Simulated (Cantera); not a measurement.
Cantera run, input and output.

```python
import numpy as np
import cantera as ct

gas = ct.Solution("gri30.yaml")
gas.TPX = 1175, 100000, {'C2H4': 1, 'O2': 3, 'N2': 9}
reactor = ct.IdealGasConstPressureReactor(gas, energy="on", clone=False)
net = ct.ReactorNet([reactor])
net.rtol, net.atol = 1e-08, 1e-16
show = ['C2H4', 'O2', 'NO2', 'HCN', 'C2H6', 'C2H']
times = np.geomspace(3e-06, 2, 10)

steps = ct.SolutionArray(gas, extra=["t"])
rows = []
print(f"{'t/s':>10s}{'T/K':>9s}{'P/Pa':>11s}" + "".join(f"{s:>11s}" for s in show))
for t in times:
    while net.time < t:
        t_next = net.step()
        steps.append(gas.state, t=t_next)
    rows.append([np.interp(t, steps.t, y) for y in (steps.T, steps.P, *steps(*show).X.T)])
    print(f"{t:10.3e}{rows[-1][0]:9.1f}{rows[-1][1]:11.4g}" + "".join(f"{x:11.3e}" for x in rows[-1][2:]))
rate = np.gradient(steps.T, steps.t)
print("integrator steps:", len(steps.t))
if steps.T.max() > steps.T[0] + 200:
    print(f"time of steepest temperature rise: {steps.t[rate.argmax()]:.4e} s")
gas.TPX = 1175, 100000, {'C2H4': 1, 'O2': 3, 'N2': 9}
gas.equilibrate("HP")
print(f"equilibrium (HP): T = {gas.T:.1f} K  " + "  ".join(f"{s} {gas[s].X[0]:.3e}" for s in show))
```

Result:

```
       t/s      T/K       P/Pa       C2H4         O2        NO2        HCN       C2H6        C2H
 3.000e-06   1175.0      1e+05  7.692e-02  2.308e-01  4.892e-33  5.665e-26  1.339e-23  3.172e-24
 1.331e-05   1175.0      1e+05  7.692e-02  2.308e-01  3.521e-31  8.994e-25  3.111e-21  6.149e-23
 5.906e-05   1175.0      1e+05  7.692e-02  2.308e-01  3.086e-29  1.401e-23  1.473e-18  1.099e-21
 2.621e-04   1175.0      1e+05  7.692e-02  2.308e-01  1.121e-25  1.165e-21  1.480e-14  2.337e-19
 1.163e-03   2793.0      1e+05  1.785e-23  3.159e-02  7.276e-07  6.409e-10  7.332e-30  4.108e-19
 5.160e-03   2790.5      1e+05  2.091e-23  2.793e-02  2.921e-06  1.693e-09  9.192e-30  4.316e-19
 2.289e-02   2790.2      1e+05  2.096e-23  2.786e-02  2.964e-06  1.714e-09  9.225e-30  4.315e-19
 1.016e-01   2790.2      1e+05  2.096e-23  2.786e-02  2.964e-06  1.714e-09  9.225e-30  4.315e-19
 4.507e-01   2790.2      1e+05  2.096e-23  2.786e-02  2.964e-06  1.714e-09  9.225e-30  4.315e-19
 2.000e+00   2790.2      1e+05  2.096e-23  2.786e-02  2.964e-06  1.714e-09  9.225e-30  4.315e-19
integrator steps: 1798
time of steepest temperature rise: 7.3161e-04 s
equilibrium (HP): T = 2790.2 K  C2H4 2.327e-23  O2 2.786e-02  NO2 2.964e-06  HCN 1.714e-09  C2H6 1.623e-29  C2H 4.534e-19
```

Computed with Cantera and GRI-Mech 3.0 (53 species, 325 reactions). GRI-Mech 3.0 was tuned for natural gas; its chemistry of ethylene as a main component is partial and can be far from experiment.
